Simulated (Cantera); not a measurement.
Dilute partial oxidation

A perfectly stirred reactor is fed with 1.38 % C₂H₄, 0.266 % O₂, 98.4 % N₂, equivalence ratio 16, at 1430 Torr; it is held at 1175 K, and followed from long to short residence time.

Cantera simulation using GRI-Mech 3.0 (53 species, 325 reactions); the numbers are that mechanism's predictions, not measurements. GRI-Mech 3.0 was tuned for natural gas; its chemistry of ethylene as a main component is partial and can be far from experiment. GRI-Mech 3.0 stops at C3 and has no aromatics, soot or wall deposition, so with more carbon than oxygen in the feed, carbon stays in small species such as C2H2 where larger ones or solid carbon would form.

```json
[
 {"τ (s)": "2.1", "x C₂H₄": "0.00392", "x O₂": "5.90e-5", "x CH₄": "0.00204", "x NO": "5.47e-11", "x N₂O": "5.96e-10"},
 {"τ (s)": "0.87", "x C₂H₄": "0.00465", "x O₂": "9.16e-5", "x CH₄": "0.00190", "x NO": "8.93e-11", "x N₂O": "7.54e-10"},
 {"τ (s)": "0.36", "x C₂H₄": "0.00563", "x O₂": "0.000141", "x CH₄": "0.00170", "x NO": "1.46e-10", "x N₂O": "8.70e-10"},
 {"τ (s)": "0.15", "x C₂H₄": "0.00683", "x O₂": "0.000217", "x CH₄": "0.00143", "x NO": "2.38e-10", "x N₂O": "9.24e-10"},
 {"τ (s)": "0.059", "x C₂H₄": "0.00821", "x O₂": "0.000343", "x CH₄": "0.00111", "x NO": "3.96e-10", "x N₂O": "9.14e-10"},
 {"τ (s)": "0.024", "x C₂H₄": "0.00944", "x O₂": "0.000535", "x CH₄": "0.000802", "x NO": "6.10e-10", "x N₂O": "8.46e-10"},
 {"τ (s)": "0.0099", "x C₂H₄": "0.0105", "x O₂": "0.000820", "x CH₄": "0.000549", "x NO": "8.17e-10", "x N₂O": "7.28e-10"},
 {"τ (s)": "0.0040", "x C₂H₄": "0.0114", "x O₂": "0.00121", "x CH₄": "0.000350", "x NO": "8.79e-10", "x N₂O": "5.63e-10"}
]
```
x: mole fraction; the columns are a selection and need not sum to one.
